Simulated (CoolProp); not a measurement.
A single-stage vapour-compression cycle with 1-butene: evaporating at 246.15 K (dew point), condensing at 278.15 K (bubble point), superheat 2 K, subcooling 5 K, compressor efficiency 0.6, no pressure losses. Each further row changes one setting.

Values from CoolProp's reference Helmholtz-energy equation of state, Lemmon 2005. It is a short technical equation, of lower accuracy than the large ones.

| case | cooling COP | pressure ratio | discharge temperature (K) | refrigerating effect (kJ/kg) | volumetric capacity (kJ/m³) |
|---|---|---|---|---|---|
| as stated | 4.28 | 3.69 | 307.9 | 356 | 414 |
| evaporating temperature 251.15 K | 5.26 | 2.93 | 302.8 | 362 | 521 |
| condensing temperature 273.15 K | 5.16 | 3.08 | 299.7 | 367 | 427 |
| subcooling 10 K | 4.41 | 3.69 | 307.9 | 367 | 427 |
| superheat 12 K | ? | 3.69 | 318.6 | 370 | ? |
| compressor efficiency 0.5 | ? | 3.69 | 318.2 | 356 | 414 |

Q: What belongs in the gaps?

A: 
- superheat 12 K, cooling COP: 4.26
- superheat 12 K, volumetric capacity (kJ/m³): 412
- compressor efficiency 0.5, cooling COP: 3.56
